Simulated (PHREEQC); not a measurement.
Part of a PHREEQC output (ion-association model, phreeqc.dat) (species under 1e-09 mol/kgw left out):

```
Initial solution 1.

-----------------------------Solution composition------------------------------

	Elements           Molality       Moles

	C(4)              3.604e-03   3.604e-03
	N(-3)             1.100e-03   1.100e-03
	Na                7.200e-03   7.200e-03

----------------------------Description of solution----------------------------

                                       pH  =  10.799      Charge balance
                                       pe  =   4.000
    Specific Conductance (µS/cm,  25°C)  = 825
                        Density (g/cm³)  =   0.99744
                               Volume (L)  =   1.00298
                        Activity of water  =   1.000
                 Ionic strength (mol/kgw)  =   9.683e-03
                       Mass of water (kg)  =   1.000e+00
                 Total alkalinity (eq/kg)  =   8.300e-03
                       Total CO2 (mol/kg)  =   3.604e-03
                       Temperature (°C)  =  25.00
                  Electrical balance (eq)  =   4.770e-18
 Percent error, 100*(Cat-|An|)/(Cat+|An|)  =   0.00
                               Iterations  =   9
                                  Total H  = 1.110172e+02
                                  Total O  = 5.551773e+01

----------------------------Distribution of species----------------------------

                                               Log       Log       Log    mole V
   Species          Molality    Activity  Molality  Activity     Gamma  cm³/mol

   OH-             7.059e-04   6.363e-04    -3.151    -3.196    -0.045     -4.03
   H2O             5.551e+01   9.998e-01     1.744    -0.000     0.000     18.07
C(4)          3.604e-03
   CO3-2           2.688e-03   1.813e-03    -2.571    -2.742    -0.171     -5.02
   HCO3-           6.785e-04   6.149e-04    -3.168    -3.211    -0.043     24.77
   NaCO3-          2.355e-04   2.127e-04    -3.628    -3.672    -0.044     -0.93
   NaHCO3          2.173e-06   2.178e-06    -5.663    -5.662     0.001      1.80
   CO2             2.194e-08   2.199e-08    -7.659    -7.658     0.001     34.43
N(-3)         1.100e-03
   NH3             1.067e-03   1.069e-03    -2.972    -2.971     0.001     24.42
   NH4+            3.320e-05   2.984e-05    -4.479    -4.525    -0.046     18.02
Na            7.200e-03
   Na+             6.962e-03   6.298e-03    -2.157    -2.201    -0.044     -1.38
   NaCO3-          2.355e-04   2.127e-04    -3.628    -3.672    -0.044     -0.93
   NaHCO3          2.173e-06   2.178e-06    -5.663    -5.662     0.001      1.80

------------------------------Saturation indices-------------------------------

  Phase               SI** log IAP   log K(298 K,   1 atm)

  CO2(g)           -6.19     -7.66   -1.47  CO2
  H2(g)           -29.65    -32.75   -3.10  H2
  H2O(g)           -1.50     -0.00    1.50  H2O
  NH3(g)           -4.77     -2.97    1.80  NH3
  O2(g)           -23.99    -26.89   -2.89  O2

**For a gas, SI = log10(fugacity). Fugacity = pressure * phi / 1 atm.
  For ideal gases, phi = 1.
```

Problem. What share of the N does its main species hold, and what mean charge does dissolved N carry?

Solution. NH3 holds 97 % of the N; over all its species the charge per N is 0.03.

This is a speciation only: nothing precipitates in the calculation. Rows of some solids may be left out of the saturation table. The pe isn't typed and stays at its default of 4, so the indices of metals, sulfur and redox gases mean little.
